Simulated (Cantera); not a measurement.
Ignition delay

Mixture: 12.8 % C2H4, 18.3 % O2, 68.8 % N2, at 760000 Pa, adiabatic and at constant volume. Ignition delay is the time to a rise of 400 K.

Model: GRI-Mech 3.0 (53 species, 325 reactions), integrated in Cantera. GRI-Mech 3.0 was tuned for natural gas; its chemistry of ethylene as a main component is partial and can be far from experiment.

```csv
T0 (K),delay (ms)
1200,0.898
1250,0.257
1300,0.0849
1350,0.0322
1400,0.0146
1450,0.00819
```

```yaml
apparent activation energy between 1350 and 1450 K: 220 kJ/mol
```
